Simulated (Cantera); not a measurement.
Charge: 1 mol SiO2, 13 mol CO, 0.16 mol H2.

Cantera equilibrium calculation (NASA polynomials, part measured and part estimated; ideal gas, pure solids and liquids). Candidate condensed phases: C, C6H6, C7H8, C8H18, H2O, Si, SiC, SiO2; 123 gas species. The tables hold silica as quartz up to 1696 K and as liquid above; real silica turns to tridymite and cristobalite and melts near 1996 K. The numbers say what is thermodynamically allowed, not how fast it happens.

Task: What condenses at these points (T in K, P in Pa): (1523, 270); (1623, 1000000); (2223, 10); (1323, 1000000); (2123, 190000); (2023, 270)?

Result: 
```tsv
T (K)	P in Pa	condensed phases	Si condensed (%)
1523	270	SiO2	99.1
1623	1000000	C + SiO2	100.0
2223	10	gas only	0.0
1323	1000000	C + SiO2	100.0
2123	190000	SiO2	90.9
2023	270	gas only	0.0
```
